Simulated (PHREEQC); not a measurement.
Part of a PHREEQC output (ion-association model, wateq4f.dat) (species under 1e-09 mol/kgw left out):

```
Initial solution 1.

-----------------------------Solution composition------------------------------

	Elements           Molality       Moles

	F                 5.170e-03   5.170e-03
	N(-3)             3.700e-04   3.700e-04
	Si                2.400e-04   2.400e-04

----------------------------Description of solution----------------------------

                                       pH  =   2.891      Charge balance
                                       pe  =   4.000
                        Activity of water  =   1.000
                 Ionic strength (mol/kgw)  =   1.933e-03
                       Mass of water (kg)  =   1.000e+00
                 Total alkalinity (eq/kg)  =  -4.800e-03
                       Temperature (°C)  =  30.00
                  Electrical balance (eq)  =  -2.656e-18
 Percent error, 100*(Cat-|An|)/(Cat+|An|)  =  -0.00
                               Iterations  =  16
                                  Total H  = 1.110179e+02
                                  Total O  = 5.550631e+01

----------------------------Distribution of species----------------------------

                                               Log       Log       Log    mole V
   Species          Molality    Activity  Molality  Activity     Gamma  cm³/mol

   H+              1.345e-03   1.285e-03    -2.871    -2.891    -0.020      0.00
   H2O             5.551e+01   9.999e-01     1.744    -0.000     0.000     18.09
F             5.170e-03
   HF              2.543e-03   2.544e-03    -2.595    -2.594     0.000     (0)
   F-              1.267e-03   1.206e-03    -2.897    -2.919    -0.022     (0)
   SiF6-2          2.178e-04   1.793e-04    -3.662    -3.746    -0.084     (0)
   H2F2            1.405e-05   1.406e-05    -4.852    -4.852     0.000     (0)
   HF2-            1.282e-05   1.220e-05    -4.892    -4.914    -0.022     (0)
N(-3)         3.700e-04
   NH4+            3.700e-04   3.522e-04    -3.432    -3.453    -0.021     (0)
Si            2.400e-04
   SiF6-2          2.178e-04   1.793e-04    -3.662    -3.746    -0.084     (0)
   H4SiO4          2.225e-05   2.226e-05    -4.653    -4.652     0.000     (0)

------------------------------Saturation indices-------------------------------

  Phase               SI** log IAP   log K(303 K,   1 atm)

  Chalcedony       -1.16     -4.65   -3.49  SiO2
  Cristobalite     -1.13     -4.65   -3.52  SiO2
  H2(g)           -13.78    -16.95   -3.17  H2
  H2O(g)           -1.38     -0.00    1.38  H2O
  NH3(g)          -11.33     -9.66    1.67  NH3
  O2(g)           -53.96    -56.89   -2.93  O2
  Quartz           -0.74     -4.65   -3.91  SiO2
  Silicagel        -1.69     -4.65   -2.96  SiO2
  SiO2(a)          -1.98     -4.65   -2.67  SiO2

**For a gas, SI = log10(fugacity). Fugacity = pressure * phi / 1 atm.
  For ideal gases, phi = 1.
```

Q: What share of the F does its main species hold, and what mean charge does dissolved F carry?

A: HF holds 49 % of the F; over all its species the charge per F is -0.33.

No solid was allowed to form. SiF6-2 is the database's only silicon fluoride. Rows of some solids may be left out of the saturation table. The pe isn't typed and stays at its default of 4, so the indices of metals, sulfur and redox gases mean little.
